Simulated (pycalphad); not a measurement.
# Effect of Si content in Mg-Cu-Si

All values are pycalphad results on the COST 507 light-alloy database (1999) (1 atm), not direct measurements. These are 1990s assessments: newer ones move some temperatures and phases. Amounts are mole fractions of atoms.

```tsv
alloy	liquidus (°C)	first solid	solidus (°C)	phases at 337 °C
Mg-20.3Cu-3.1Si (at.%)	543	MG2SI	478	CUMG2 0.61, hcp 0.30, MG2SI 0.09
Mg-20.3Cu-6.2Si (at.%)	656	MG2SI	478	CUMG2 0.61, hcp 0.21, MG2SI 0.19
Mg-20.3Cu-9.3Si (at.%)	738	MG2SI	478	CUMG2 0.61, MG2SI 0.28, hcp 0.11
```

Database names, with the compositions (at.%) that they take in these runs: MG2SI: Mg 67 Si 33; CUMG2: Mg 67 Cu 33.
